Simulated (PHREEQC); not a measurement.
Solution (25 °C): 0.12 mmol/kgw Ag2SO4, 0.13 mmol/kgw KNO3 and 140 mmol/kgw Na2SO4. Closed to the air; pH follows from the charge balance.

All values are PHREEQC results (ion-association model, wateq4f.dat), not measurements.

Task: Give the saturation index SI = log(IAP/K) of Mirabilite (Na2SO4:10H2O), Ag2O (Ag2O), before anything precipitates. Which could form?

Result: Mirabilite -2.01; Ag2O -5.94. All of them are undersaturated. (pH 7.25.)
